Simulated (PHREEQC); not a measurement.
Part of a PHREEQC output (ion-association model, wateq4f.dat) (species under 1e-09 mol/kgw left out):

```
Initial solution 1.

-----------------------------Solution composition------------------------------

	Elements           Molality       Moles

	Mg                1.300e-01   1.300e-01
	S(6)              4.060e-01   4.060e-01
	Zn                2.600e-01   2.600e-01

----------------------------Description of solution----------------------------

                                       pH  =   2.097      Charge balance
                                       pe  =   4.000
                        Activity of water  =   0.991
                 Ionic strength (mol/kgw)  =   6.949e-01
                       Mass of water (kg)  =   1.000e+00
                 Total alkalinity (eq/kg)  =  -3.200e-02
                       Temperature (°C)  =  20.00
                  Electrical balance (eq)  =  -1.394e-12
 Percent error, 100*(Cat-|An|)/(Cat+|An|)  =  -0.00
                               Iterations  =  14
                                  Total H  = 1.110444e+02
                                  Total O  = 5.713022e+01

----------------------------Distribution of species----------------------------

                                               Log       Log       Log    mole V
   Species          Molality    Activity  Molality  Activity     Gamma  cm³/mol

   H+              1.060e-02   8.007e-03    -1.975    -2.097    -0.122      0.00
   H2O             5.551e+01   9.910e-01     1.744    -0.004     0.000     18.05
Mg            1.300e-01
   MgSO4           6.538e-02   7.673e-02    -1.185    -1.115     0.069     (0)
   Mg+2            6.462e-02   1.886e-02    -1.190    -1.725    -0.535     (0)
S(6)          4.060e-01
   SO4-2           1.089e-01   1.979e-02    -0.963    -1.704    -0.741     (0)
   ZnSO4           9.408e-02   1.104e-01    -1.027    -0.957     0.069     (0)
   MgSO4           6.538e-02   7.673e-02    -1.185    -1.115     0.069     (0)
   Zn(SO4)2-2      5.813e-02   1.847e-02    -1.236    -1.734    -0.498     (0)
   HSO4-           2.140e-02   1.384e-02    -1.670    -1.859    -0.189     (0)
Zn            2.600e-01
   Zn+2            1.078e-01   2.475e-02    -0.967    -1.606    -0.639     (0)
   ZnSO4           9.408e-02   1.104e-01    -1.027    -0.957     0.069     (0)
   Zn(SO4)2-2      5.813e-02   1.847e-02    -1.236    -1.734    -0.498     (0)
   ZnOH+           3.042e-09   2.284e-09    -8.517    -8.641    -0.124     (0)

------------------------------Saturation indices-------------------------------

  Phase               SI** log IAP   log K(293 K,   1 atm)

  Bianchite        -1.57     -3.33   -1.76  ZnSO4:6H2O
  Brucite         -14.72      2.46   17.18  Mg(OH)2
  Epsomite         -1.28     -3.46   -2.18  MgSO4:7H2O
  Goslarite        -1.34     -3.34   -2.00  ZnSO4:7H2O
  H2(g)           -12.19    -15.32   -3.13  H2
  H2O(g)           -1.65     -0.00    1.64  H2O
  O2(g)           -60.53    -63.39   -2.85  O2
  Zincite(c)       -8.83      2.58   11.41  ZnO
  Zincosite        -6.56     -3.31    3.25  ZnSO4
  Zn(OH)2-a        -9.87      2.58   12.45  Zn(OH)2
  Zn(OH)2-b        -9.17      2.58   11.75  Zn(OH)2
  Zn(OH)2-c        -9.62      2.58   12.20  Zn(OH)2
  Zn(OH)2-e        -8.92      2.58   11.50  Zn(OH)2
  Zn(OH)2-g        -9.13      2.58   11.71  Zn(OH)2
  Zn2(OH)2SO4      -8.23     -0.73    7.50  Zn2(OH)2SO4
  Zn3O(SO4)2      -23.83     -4.04   19.80  ZnO:2ZnSO4
  Zn4(OH)6SO4     -23.97      4.43   28.40  Zn4(OH)6SO4
  ZnMetal         -35.82     -9.61   26.22  Zn
  ZnO(a)           -8.73      2.58   11.31  ZnO
  ZnSO4:H2O        -2.88     -3.31   -0.44  ZnSO4:H2O

**For a gas, SI = log10(fugacity). Fugacity = pressure * phi / 1 atm.
  For ideal gases, phi = 1.
```

**Question.** What share of the Zn does its main species hold, and what mean charge does dissolved Zn carry?

**Answer.** Zn+2 holds 41 % of the Zn; over all its species the charge per Zn is 0.38.

No solid was allowed to form. Rows of some solids may be left out of the saturation table. The pe isn't typed and stays at its default of 4, so the indices of metals, sulfur and redox gases mean little.
